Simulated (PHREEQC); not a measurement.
PHREEQC input (ion-association model, phreeqc.dat):

```
SOLUTION 1
  temp 25
  units mol/kgw
  pH 7 charge
  S(6) 0.18839
  Cu(2) 0.00039
  Mg 0.094
  C(4) 1 CO2(g) -2
END
```

Output (species under 1e-10 mol/kgw left out):

```
Initial solution 1.

-----------------------------Solution composition------------------------------

	Elements           Molality       Moles

	C(4)              3.184e-04   3.184e-04  Equilibrium with CO2(g)
	Cu(2)             3.900e-04   3.900e-04
	Mg                9.400e-02   9.400e-02
	S(6)              1.884e-01   1.884e-01

----------------------------Description of solution----------------------------

                                       pH  =   1.171      Charge balance
                                       pe  =   4.000
    Specific Conductance (µS/cm,  25°C)  = 34138
                        Density (g/cm³)  =   1.01351
                               Volume (L)  =   1.00701
                        Activity of water  =   0.994
                 Ionic strength (mol/kgw)  =   2.888e-01
                       Mass of water (kg)  =   1.000e+00
                 Total alkalinity (eq/kg)  =  -1.880e-01
                       Total CO2 (mol/kg)  =   3.184e-04
                       Temperature (°C)  =  25.00
                  Electrical balance (eq)  =   5.932e-13
 Percent error, 100*(Cat-|An|)/(Cat+|An|)  =   0.00
                               Iterations  =  15
                                  Total H  = 1.112004e+02
                                  Total O  = 5.626041e+01

----------------------------Distribution of species----------------------------

                                               Log       Log       Log    mole V
   Species          Molality    Activity  Molality  Activity     Gamma  cm³/mol

   H+              8.612e-02   6.749e-02    -1.065    -1.171    -0.106      0.00
   H2O             5.551e+01   9.944e-01     1.744    -0.002     0.000     18.07
C(4)          3.184e-04
   CO2             3.184e-04   3.403e-04    -3.497    -3.468     0.029     34.43
   HCO3-           3.081e-09   2.230e-09    -8.511    -8.652    -0.140     25.82
   (CO2)2          1.988e-09   2.125e-09    -8.702    -8.673     0.029     68.87
   MgHCO3+         6.281e-10   4.339e-10    -9.202    -9.363    -0.161      5.75
   CuHCO3+         1.063e-10   7.803e-11    -9.974   -10.108    -0.134     (0)
Cu(2)         3.900e-04
   Cu+2            2.379e-04   6.982e-05    -3.624    -4.156    -0.532    -25.64
   CuSO4           1.521e-04   1.626e-04    -3.818    -3.789     0.029     13.09
   CuHCO3+         1.063e-10   7.803e-11    -9.974   -10.108    -0.134     (0)
Mg            9.400e-02
   Mg+2            5.241e-02   1.663e-02    -1.281    -1.779    -0.499    -20.79
   MgSO4           4.159e-02   4.445e-02    -1.381    -1.352     0.029      5.84
   MgHCO3+         6.281e-10   4.339e-10    -9.202    -9.363    -0.161      5.75
S(6)          1.884e-01
   HSO4-           1.019e-01   7.482e-02    -0.992    -1.126    -0.134     40.73
   SO4-2           4.476e-02   1.140e-02    -1.349    -1.943    -0.594     16.42
   MgSO4           4.159e-02   4.445e-02    -1.381    -1.352     0.029      5.84
   CuSO4           1.521e-04   1.626e-04    -3.818    -3.789     0.029     13.09

------------------------------Saturation indices-------------------------------

  Phase               SI** log IAP   log K(298 K,   1 atm)

  CO2(g)           -2.00     -3.47   -1.47  CO2	 Pressure   0.0 atm, phi 1.000
  H2(g)           -10.39    -13.49   -3.10  H2
  H2O(g)           -1.51     -0.00    1.50  H2O
  O2(g)           -62.51    -65.40   -2.89  O2

**For a gas, SI = log10(fugacity). Fugacity = pressure * phi / 1 atm.
  For ideal gases, phi = 1.
```

This is a speciation only: nothing precipitates in the calculation. Complexes and solids missing from the database can't appear. Rows of some solids may be left out of the saturation table. The pe isn't typed and stays at its default of 4, so the indices of metals, sulfur and redox gases mean little.
